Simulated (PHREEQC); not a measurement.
**Brine: an equilibrium model**

Solution (28 °C): 3.8 mol KCl and 0.089 mol MgCl2 per kg of water. Closed to the air; pH follows from the charge balance.

All values are PHREEQC results (Pitzer model, pitzer.dat), not measurements.

Give the saturation index SI = log(IAP/K) of Sylvite (KCl), Carnallite (KMgCl3:6H2O), before anything precipitates. Which could form?

Sylvite -0.22; Carnallite -4.82. All of them are undersaturated.

A positive SI says that a solid can form, not how fast.
